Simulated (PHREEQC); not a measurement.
PHREEQC input (ion-association model, phreeqc.dat):

```
SOLUTION 1
  temp 25
  units mol/kgw
  pH 7 charge
  K 0.01
  C(4) 0.07
  Na 0.14
END
```

Output (species under 1e-08 mol/kgw left out):

```
Initial solution 1.

-----------------------------Solution composition------------------------------

	Elements           Molality       Moles

	C(4)              7.000e-02   7.000e-02
	K                 1.000e-02   1.000e-02
	Na                1.400e-01   1.400e-01

----------------------------Description of solution----------------------------

                                       pH  =  11.878      Charge balance
                                       pe  =   4.000
    Specific Conductance (µS/cm,  25°C)  = 11057
                        Density (g/cm³)  =   1.00520
                               Volume (L)  =   1.00277
                        Activity of water  =   0.997
                 Ionic strength (mol/kgw)  =   1.627e-01
                       Mass of water (kg)  =   1.000e+00
                 Total alkalinity (eq/kg)  =   1.500e-01
                       Total CO2 (mol/kg)  =   7.000e-02
                       Temperature (°C)  =  25.00
                  Electrical balance (eq)  =   5.231e-14
 Percent error, 100*(Cat-|An|)/(Cat+|An|)  =   0.00
                               Iterations  =   9
                                  Total H  = 1.110235e+02
                                  Total O  = 5.572674e+01

----------------------------Distribution of species----------------------------

                                               Log       Log       Log    mole V
   Species          Molality    Activity  Molality  Activity     Gamma  cm³/mol

   OH-             1.052e-02   7.615e-03    -1.978    -2.118    -0.141     -3.58
   H2O             5.551e+01   9.966e-01     1.744    -0.001     0.000     18.07
C(4)          7.000e-02
   CO3-2           4.109e-02   1.362e-02    -1.386    -1.866    -0.480     -3.79
   NaCO3-          2.839e-02   2.145e-02    -1.547    -1.669    -0.122      0.08
   HCO3-           5.069e-04   3.846e-04    -3.295    -3.415    -0.120     25.41
   NaHCO3          1.763e-05   1.830e-05    -4.754    -4.738     0.016      1.80
K             1.000e-02
   K+              1.000e-02   7.276e-03    -2.000    -2.138    -0.138      9.31
Na            1.400e-01
   Na+             1.116e-01   8.461e-02    -0.952    -1.073    -0.120     -0.98
   NaCO3-          2.839e-02   2.145e-02    -1.547    -1.669    -0.122      0.08
   NaHCO3          1.763e-05   1.830e-05    -4.754    -4.738     0.016      1.80

------------------------------Saturation indices-------------------------------

  Phase               SI** log IAP   log K(298 K,   1 atm)

  CO2(g)           -7.47     -8.94   -1.47  CO2
  H2(g)           -31.80    -34.91   -3.10  H2
  H2O(g)           -1.50     -0.00    1.50  H2O
  O2(g)           -19.68    -22.57   -2.89  O2

**For a gas, SI = log10(fugacity). Fugacity = pressure * phi / 1 atm.
  For ideal gases, phi = 1.
```

Precipitation was switched off in this run. Rows of some solids may be left out of the saturation table. The pe isn't typed and stays at its default of 4, so the indices of metals, sulfur and redox gases mean little.
